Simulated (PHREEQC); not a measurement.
Make-up at 25 °C: 9.2 mmol/kgw CuCl2, 0.03 mmol/kgw Na2B4O7 and 0.15 mmol/kgw H3AsO4. It is in equilibrium with CO2 at log p = -2 (atm). Otherwise closed; pH follows from the charge balance.

Computed with PHREEQC (ion-association model, wateq4f.dat).

```json
[
 {"quantity": "pH", "before": "4.07", "after": "3.87"},
 {"quantity": "ionic strength (mol/kgw)", "before": "0.0272", "after": "0.0272"},
 {"quantity": "CuHCO3+ (mol/kgw)", "before": "5.21e-6", "after": "3.31e-6"},
 {"quantity": "HCO3- (mol/kgw)", "before": "2.07e-6", "after": "1.32e-6"},
 {"quantity": "CuOH+ (mol/kgw)", "before": "6.88e-7", "after": "4.38e-7"},
 {"quantity": "Cu2(OH)2+2 (mol/kgw)", "before": "2.82e-7", "after": "1.14e-7"},
 {"quantity": "SI of Tenorite (CuO)", "before": "-1.78", "after": "-2.17"},
 {"quantity": "SI of Cu(OH)2 (Cu(OH)2)", "before": "-2.80", "after": "-3.19"}
]
```

Q: Which change was made?
A) H3AsO4 left out
B) Na2B4O7 left out
C) H3AsO4 from 0.00015 to 0.0015 mol/kgw
D) 0.012 mol/kgw Na2CO3 added
E) CuCl2 replaced by Cu(BF4)2 at the same molality

A: B, Na2B4O7 left out

No solid was allowed to form. The database has no arsenate complexes of Cu.
